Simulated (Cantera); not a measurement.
Feed: 1 mol Ti(NMe2)4, 130 mol H2, 7.4 mol N2, equilibrated at 1.00 Torr.

Equilibrium computed with Cantera from the NASA thermochemical tables; the gas is ideal and each condensed phase is pure. Candidate condensed phases: C, C6H6, C7H8, C8H18, Ti, TiC, TiN; 93 gas species. The feed counts by its element totals alone. TiC: taken at fixed stoichiometry. Equilibrium is a limit: real reactors are often held back by kinetics, nucleation or transport.

Q: At 1923 K, list the 5 most abundant gas species with their mole fractions, and the condensed phases.

A: H2 0.912, N2 0.0600, H 0.0246, HCN 0.00252, C2H2 (acetylene) 0.000412. Condensed: C(graphite) + TiC(s).
